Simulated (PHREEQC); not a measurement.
Part of a PHREEQC output (ion-association model, phreeqc.dat) (species under 1e-09 mol/kgw left out):

```
Initial solution 1.

-----------------------------Solution composition------------------------------

	Elements           Molality       Moles

	C(4)              2.240e-02   2.240e-02
	K                 4.400e-02   4.400e-02
	Si                4.100e-06   4.100e-06

----------------------------Description of solution----------------------------

                                       pH  =  11.031      Charge balance
                                       pe  =   4.000
    Specific Conductance (µS/cm,  25°C)  = 5229
                        Density (g/cm³)  =   0.99976
                               Volume (L)  =   1.00333
                        Activity of water  =   0.999
                 Ionic strength (mol/kgw)  =   6.423e-02
                       Mass of water (kg)  =   1.000e+00
                 Total alkalinity (eq/kg)  =   4.400e-02
                       Total CO2 (mol/kg)  =   2.240e-02
                       Temperature (°C)  =  25.00
                  Electrical balance (eq)  =  -4.495e-11
 Percent error, 100*(Cat-|An|)/(Cat+|An|)  =  -0.00
                               Iterations  =   8
                                  Total H  = 1.110160e+02
                                  Total O  = 5.557480e+01

----------------------------Distribution of species----------------------------

                                               Log       Log       Log    mole V
   Species          Molality    Activity  Molality  Activity     Gamma  cm³/mol

   OH-             1.367e-03   1.085e-03    -2.864    -2.964    -0.100     -3.83
   H2O             5.551e+01   9.988e-01     1.744    -0.001     0.000     18.07
C(4)          2.240e-02
   CO3-2           2.023e-02   8.898e-03    -1.694    -2.051    -0.357     -4.41
   HCO3-           2.170e-03   1.768e-03    -2.663    -2.753    -0.089     25.04
   CO2             3.652e-08   3.706e-08    -7.437    -7.431     0.006     34.43
K             4.400e-02
   K+              4.400e-02   3.502e-02    -1.357    -1.456    -0.099      9.19
Si            4.100e-06
   H3SiO4-         3.857e-06   3.085e-06    -5.414    -5.511    -0.097     28.18
   H4SiO4          1.920e-07   1.949e-07    -6.717    -6.710     0.006     52.08
   H2SiO4-2        5.121e-08   2.253e-08    -7.291    -7.647    -0.357     (0)

------------------------------Saturation indices-------------------------------

  Phase               SI** log IAP   log K(298 K,   1 atm)

  Chalcedony       -3.16     -6.71   -3.55  SiO2
  CO2(g)           -5.96     -7.43   -1.47  CO2
  H2(g)           -30.11    -33.21   -3.10  H2
  H2O(g)           -1.50     -0.00    1.50  H2O
  O2(g)           -23.07    -25.96   -2.89  O2
  Quartz           -2.73     -6.71   -3.98  SiO2
  SiO2(a)          -4.00     -6.71   -2.71  SiO2

**For a gas, SI = log10(fugacity). Fugacity = pressure * phi / 1 atm.
  For ideal gases, phi = 1.
```

Task: What share of the C does its main species hold, and what mean charge does dissolved C carry?

Result: CO3-2 holds 90 % of the C; over all its species the charge per C is -1.90.

This is a speciation only: nothing precipitates in the calculation. Complexes and solids missing from the database can't appear. Rows of some solids may be left out of the saturation table. The pe isn't typed and stays at its default of 4, so the indices of metals, sulfur and redox gases mean little.
